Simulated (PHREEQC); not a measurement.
Part of a PHREEQC output (ion-association model, phreeqc.dat) (species under 1e-09 mol/kgw left out):

```
Initial solution 1.

-----------------------------Solution composition------------------------------

	Elements           Molality       Moles

	Cl                3.300e-03   3.300e-03
	Fe(2)             3.000e-02   3.000e-02
	K                 3.300e-03   3.300e-03
	S(6)              3.130e-02   3.130e-02
	Zn                1.300e-03   1.300e-03

----------------------------Description of solution----------------------------

                                       pH  =   5.964      Charge balance
                                       pe  =   4.000
    Specific Conductance (µS/cm,  20°C)  = 3789
                        Density (g/cm³)  =   1.00300
                               Volume (L)  =   1.00201
                        Activity of water  =   0.999
                 Ionic strength (mol/kgw)  =   8.398e-02
                       Mass of water (kg)  =   1.000e+00
                 Total alkalinity (eq/kg)  =   1.988e-15
                       Temperature (°C)  =  20.00
                  Electrical balance (eq)  =   9.104e-12
 Percent error, 100*(Cat-|An|)/(Cat+|An|)  =   0.00
                               Iterations  =   6
                                  Total H  = 1.110124e+02
                                  Total O  = 5.563142e+01

----------------------------Distribution of species----------------------------

                                               Log       Log       Log    mole V
   Species          Molality    Activity  Molality  Activity     Gamma  cm³/mol

   H+              1.302e-06   1.085e-06    -5.885    -5.964    -0.079      0.00
   OH-             8.116e-09   6.300e-09    -8.091    -8.201    -0.110     -4.01
   H2O             5.551e+01   9.990e-01     1.744    -0.000     0.000     18.05
Cl            3.300e-03
   Cl-             3.261e-03   2.546e-03    -2.487    -2.594    -0.108     18.14
   FeCl+           3.662e-05   2.903e-05    -4.436    -4.537    -0.101     (0)
   ZnCl+           1.989e-06   1.558e-06    -5.701    -5.808    -0.106    -19.30
   ZnOHCl          2.165e-08   2.207e-08    -7.665    -7.656     0.008     (0)
   ZnCl2           3.991e-09   4.068e-09    -8.399    -8.391     0.008    112.53
Fe(2)         3.000e-02
   Fe+2            1.952e-02   8.260e-03    -1.710    -2.083    -0.373    -21.86
   FeSO4           1.044e-02   1.065e-02    -1.981    -1.973     0.008     24.60
   FeCl+           3.662e-05   2.903e-05    -4.436    -4.537    -0.101     (0)
   FeOH+           2.067e-06   1.644e-06    -5.685    -5.784    -0.099     (0)
   FeHSO4+         9.452e-08   7.493e-08    -7.024    -7.125    -0.101     (0)
K             3.300e-03
   K+              3.144e-03   2.447e-03    -2.503    -2.611    -0.109      9.04
   KSO4-           1.565e-04   1.252e-04    -3.806    -3.902    -0.097     34.20
S(6)          3.130e-02
   SO4-2           2.002e-02   7.956e-03    -1.698    -2.099    -0.401     14.73
   FeSO4           1.044e-02   1.065e-02    -1.981    -1.973     0.008     24.60
   ZnSO4           5.004e-04   5.102e-04    -3.301    -3.292     0.008     22.58
   KSO4-           1.565e-04   1.252e-04    -3.806    -3.902    -0.097     34.20
   Zn(SO4)2-2      8.689e-05   3.431e-05    -4.061    -4.465    -0.404    -16.01
   HSO4-           9.519e-07   7.546e-07    -6.021    -6.122    -0.101     40.13
   FeHSO4+         9.452e-08   7.493e-08    -7.024    -7.125    -0.101     (0)
Zn            1.300e-03
   Zn+2            7.105e-04   2.845e-04    -3.148    -3.546    -0.398    -24.41
   ZnSO4           5.004e-04   5.102e-04    -3.301    -3.292     0.008     22.58
   Zn(SO4)2-2      8.689e-05   3.431e-05    -4.061    -4.465    -0.404    -16.01
   ZnCl+           1.989e-06   1.558e-06    -5.701    -5.808    -0.106    -19.30
   ZnOH+           2.462e-07   1.952e-07    -6.609    -6.710    -0.101     (0)
   ZnOHCl          2.165e-08   2.207e-08    -7.665    -7.656     0.008     (0)
   ZnCl2           3.991e-09   4.068e-09    -8.399    -8.391     0.008    112.53
   Zn(OH)2         2.975e-09   3.033e-09    -8.526    -8.518     0.008     (0)

------------------------------Saturation indices-------------------------------

  Phase               SI** log IAP   log K(293 K,   1 atm)

  H2(g)           -19.97    -23.06   -3.09  H2
  H2O(g)           -1.63     -0.00    1.63  H2O
  Melanterite      -1.91     -4.19   -2.27  FeSO4:7H2O
  O2(g)           -45.05    -47.91   -2.85  O2
  Sylvite          -6.08     -5.21    0.87  KCl
  Zn(OH)2(e)       -3.12      8.38   11.50  Zn(OH)2

**For a gas, SI = log10(fugacity). Fugacity = pressure * phi / 1 atm.
  For ideal gases, phi = 1.
```

### Question
What share of the K does its main species hold, and what mean charge does dissolved K carry?

### Answer
K+ holds 95 % of the K; over all its species the charge per K is 0.91.

Precipitation was switched off in this run. Rows of some solids may be left out of the saturation table. The pe isn't typed and stays at its default of 4, so the indices of metals, sulfur and redox gases mean little.
